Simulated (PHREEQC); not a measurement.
PHREEQC input (ion-association model, wateq4f.dat):

```
SOLUTION 1
  temp 20
  units mol/kgw
  pH 7 charge
  F 0.078
  Na 0.054
  Cl 0.00014
END
```

Output:

```
Initial solution 1.

-----------------------------Solution composition------------------------------

	Elements           Molality       Moles

	Cl                1.400e-04   1.400e-04
	F                 7.800e-02   7.800e-02
	Na                5.400e-02   5.400e-02

----------------------------Description of solution----------------------------

                                       pH  =   3.476      Charge balance
                                       pe  =   4.000
                        Activity of water  =   0.998
                 Ionic strength (mol/kgw)  =   5.340e-02
                       Mass of water (kg)  =   1.000e+00
                 Total alkalinity (eq/kg)  =  -2.414e-02
                       Temperature (°C)  =  20.00
                  Electrical balance (eq)  =  -4.952e-13
 Percent error, 100*(Cat-|An|)/(Cat+|An|)  =  -0.00
                               Iterations  =   8
                                  Total H  = 1.110366e+02
                                  Total O  = 5.550622e+01

----------------------------Distribution of species----------------------------

                                               Log       Log       Log    mole V
   Species          Molality    Activity  Molality  Activity     Gamma  cm³/mol

   H+              3.922e-04   3.342e-04    -3.407    -3.476    -0.070      0.00
   OH-             2.508e-11   2.027e-11   -10.601   -10.693    -0.092     (0)
   H2O             5.551e+01   9.978e-01     1.744    -0.001     0.000     18.05
Cl            1.400e-04
   Cl-             1.400e-04   1.134e-04    -3.854    -3.945    -0.092     (0)
F             7.800e-02
   F-              4.986e-02   4.031e-02    -1.302    -1.395    -0.092     (0)
   HF              1.826e-02   1.848e-02    -1.739    -1.733     0.005     (0)
   HF2-            3.391e-03   2.741e-03    -2.470    -2.562    -0.092     (0)
   H2F2            1.051e-03   1.064e-03    -2.979    -2.973     0.005     (0)
   NaF             9.970e-04   1.009e-03    -3.001    -2.996     0.005     (0)
H(0)          1.643e-18
   H2              8.216e-19   8.317e-19   -18.085   -18.080     0.005     (0)
Na            5.400e-02
   Na+             5.300e-02   4.351e-02    -1.276    -1.361    -0.086     (0)
   NaF             9.970e-04   1.009e-03    -3.001    -2.996     0.005     (0)
O(0)          0.000e+00
   O2              0.000e+00   0.000e+00   -57.868   -57.863     0.005     (0)

------------------------------Saturation indices-------------------------------

  Phase               SI** log IAP   log K(293 K,   1 atm)

  H2(g)           -14.95    -18.08   -3.13  H2
  H2O(g)           -1.64     -0.00    1.64  H2O
  Halite           -6.88     -5.31    1.57  NaCl
  O2(g)           -55.01    -57.86   -2.85  O2

**For a gas, SI = log10(fugacity). Fugacity = pressure * phi / 1 atm.
  For ideal gases, phi = 1.
```

This is a speciation only: nothing precipitates in the calculation. Rows of some solids may be left out of the saturation table. The pe isn't typed and stays at its default of 4, so the indices of metals, sulfur and redox gases mean little.
